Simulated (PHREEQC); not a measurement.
PHREEQC input (ion-association model, wateq4f.dat):

```
SOLUTION 1
  temp 20
  units mol/kgw
  pH 7 charge
  S(6) 0.0051
  Na 0.0102
END
SELECTED_OUTPUT 1
  -reset false
  -pH true
  -pe true
  -ionic_strength true
  -water true
  -totals Br Na S Sr Zn S(-2) S(6)
  -molalities H+ Br- Na+ SO4-2 Sr+2 Zn+2 NaSO4- HSO4- H2S HS-
    S-2 O2 SrOH+ OH- ZnOH+ Zn(OH)2 Zn(OH)3- Zn(OH)4-2 Zn(HS)2 Zn(HS)3-
    ZnSO4 Zn(SO4)2-2 ZnBr+ ZnBr2 SrSO4
  -equilibrium_phases Celestite Zn(OH)2-e Zn4(OH)6SO4 Mirabilite Goslarite
PRINT
  -reset false
USE solution 1
REACTION 1
  ZnBr2 1
  0 0.00833 0.0167 0.025 0.0333 0.0417 0.05 0.0583 0.0667 0.075 0.0833 0.0917 0.1 moles
EQUILIBRIUM_PHASES 1
  Celestite 0 0.1
  Zn(OH)2-e 0 0
  Zn4(OH)6SO4 0 0
  Mirabilite 0 0
  Goslarite 0 0
  O2(g) -0.68 10
END
```

Selected output (columns that matter, 13 of 13 rows; ZnBr2 added (mol) added in front):

```
ZnBr2 added (mol)	pH	mu	Br	S	Sr	Zn	m_H+	m_Br-	m_Na+	m_SO4-2	m_Sr+2	m_Zn+2	m_OH-	Celestite
0	7.1327	0.015485	0	0.005266	0.00016598	0	8.1901e-08	0	0.010048	0.0050703	0.00012234	0	1.046e-07	0.099834
0.00833	5.8096	0.034858	0.01666	0.0053869	0.00028692	0.00833	1.7836e-06	0.016644	0.010109	0.0036572	0.00024348	0.006765	5.2348e-09	0.099713
0.0167	5.6633	0.057907	0.0334	0.0055111	0.00041106	0.0167	2.5578e-06	0.03334	0.010131	0.0031648	0.00036784	0.014462	3.8909e-09	0.099589
0.025	5.5838	0.081724	0.05	0.0056276	0.00052762	0.025	3.1233e-06	0.049872	0.010143	0.0029288	0.00048464	0.022335	3.341e-09	0.099472
0.0333	5.53	0.1059	0.0666	0.0057372	0.00063716	0.0333	3.5812e-06	0.066384	0.01015	0.0027921	0.00059442	0.030297	3.0254e-09	0.099363
0.0417	5.4891	0.13053	0.0834	0.0058414	0.00074142	0.0417	3.9749e-06	0.083075	0.010155	0.0027038	0.00069892	0.038394	2.8126e-09	0.099259
0.05	5.4571	0.15494	0.1	0.0059385	0.00083853	0.05	4.3155e-06	0.099549	0.010158	0.0026446	0.00079627	0.046413	2.6599e-09	0.099161
0.0583	5.4306	0.17939	0.1166	0.0060303	0.00093034	0.0583	4.6198e-06	0.11601	0.010161	0.0026028	0.00088831	0.054439	2.5422e-09	0.09907
0.0667	5.4079	0.20415	0.1334	0.0061183	0.0010183	0.0667	4.899e-06	0.13264	0.010163	0.0025722	0.00097656	0.062563	2.4469e-09	0.098982
0.075	5.3884	0.22862	0.15	0.0062009	0.0011009	0.075	5.1517e-06	0.14907	0.010165	0.00255	0.0010593	0.070587	2.3693e-09	0.098899
0.0833	5.3712	0.25307	0.1666	0.0062794	0.0011794	0.0833	5.3852e-06	0.16548	0.010166	0.0025336	0.001138	0.078607	2.3038e-09	0.098821
0.0917	5.3558	0.27781	0.1834	0.006355	0.001255	0.0917	5.6049e-06	0.18206	0.010167	0.0025213	0.0012139	0.086717	2.247e-09	0.098745
0.1	5.3421	0.30224	0.2	0.0064262	0.0013262	0.1	5.8079e-06	0.19844	0.010169	0.0025125	0.0012854	0.094724	2.1982e-09	0.098674
```
